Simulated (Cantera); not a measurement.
An adiabatic, constant-pressure homogeneous reactor starts with C2H4 : O2 : N2 = 1 : 4.55 : 17.1 (molar parts), equivalence ratio 0.66, at 1775 K and 4.74 atm. Integrator tolerance rtol = 1e-08.

Model: GRI-Mech 3.0 (53 species, 325 reactions), integrated in Cantera. GRI-Mech 3.0 was tuned for natural gas; its chemistry of ethylene as a main component is partial and can be far from experiment.

Task: What does this change do: pressure from 4.74 atm to 2.47 atm?

Result: 
| quantity | before | after |
|---|---|---|
| time of steepest temperature rise | 3.53 µs | 6.41 µs |
| temperature at 0.600 s | 2860 K | 2819 K |
| equilibrium temperature | 2860 K | 2819 K |
| x(C2H4) at 0.600 s | <1e-12 (gas-phase equilibrium <1e-12) | <1e-12 (gas-phase equilibrium <1e-12) |
| x(O2) at 0.600 s | 0.0622 (gas-phase equilibrium 0.0622) | 0.0632 (gas-phase equilibrium 0.0632) |
| x(CH4) at 0.600 s | <1e-12 (gas-phase equilibrium <1e-12) | <1e-12 (gas-phase equilibrium <1e-12) |
| x(C2H2) at 0.600 s | <1e-12 (gas-phase equilibrium <1e-12) | <1e-12 (gas-phase equilibrium <1e-12) |
| x(NO) at 0.600 s | 0.0209 (gas-phase equilibrium 0.0209) | 0.0200 (gas-phase equilibrium 0.0200) |
| x(H2) at 0.600 s | 0.00367 (gas-phase equilibrium 0.00367) | 0.00422 (gas-phase equilibrium 0.00422) |
| x(HO2) at 0.600 s | 1.64e-5 (gas-phase equilibrium 1.64e-5) | 1.29e-5 (gas-phase equilibrium 1.29e-5) |

Task: What does this change do: pressure from 4.74 atm to 1.00 atm?

Result: 
| quantity | before | after |
|---|---|---|
| time of steepest temperature rise | 3.53 µs | 15.1 µs |
| temperature at 0.600 s | 2860 K | 2759 K |
| equilibrium temperature | 2860 K | 2759 K |
| x(C2H4) at 0.600 s | <1e-12 (gas-phase equilibrium <1e-12) | <1e-12 (gas-phase equilibrium <1e-12) |
| x(O2) at 0.600 s | 0.0622 (gas-phase equilibrium 0.0622) | 0.0646 (gas-phase equilibrium 0.0646) |
| x(CH4) at 0.600 s | <1e-12 (gas-phase equilibrium <1e-12) | <1e-12 (gas-phase equilibrium <1e-12) |
| x(C2H2) at 0.600 s | <1e-12 (gas-phase equilibrium <1e-12) | <1e-12 (gas-phase equilibrium <1e-12) |
| x(NO) at 0.600 s | 0.0209 (gas-phase equilibrium 0.0209) | 0.0185 (gas-phase equilibrium 0.0185) |
| x(H2) at 0.600 s | 0.00367 (gas-phase equilibrium 0.00367) | 0.00502 (gas-phase equilibrium 0.00502) |
| x(HO2) at 0.600 s | 1.64e-5 (gas-phase equilibrium 1.64e-5) | 9.05e-6 (gas-phase equilibrium 9.05e-6) |

Task: What does this change do: pressure from 4.74 atm to 3.65 atm?

Result: 
```tsv
quantity	before	after
time of steepest temperature rise	3.53 µs	4.47 µs
temperature at 0.600 s	2860 K	2844 K
equilibrium temperature	2860 K	2844 K
x(C2H4) at 0.600 s	<1e-12 (gas-phase equilibrium <1e-12)	<1e-12 (gas-phase equilibrium <1e-12)
x(O2) at 0.600 s	0.0622 (gas-phase equilibrium 0.0622)	0.0626 (gas-phase equilibrium 0.0626)
x(CH4) at 0.600 s	<1e-12 (gas-phase equilibrium <1e-12)	<1e-12 (gas-phase equilibrium <1e-12)
x(C2H2) at 0.600 s	<1e-12 (gas-phase equilibrium <1e-12)	<1e-12 (gas-phase equilibrium <1e-12)
x(NO) at 0.600 s	0.0209 (gas-phase equilibrium 0.0209)	0.0206 (gas-phase equilibrium 0.0206)
x(H2) at 0.600 s	0.00367 (gas-phase equilibrium 0.00367)	0.00389 (gas-phase equilibrium 0.00389)
x(HO2) at 0.600 s	1.64e-5 (gas-phase equilibrium 1.64e-5)	1.49e-5 (gas-phase equilibrium 1.49e-5)
```
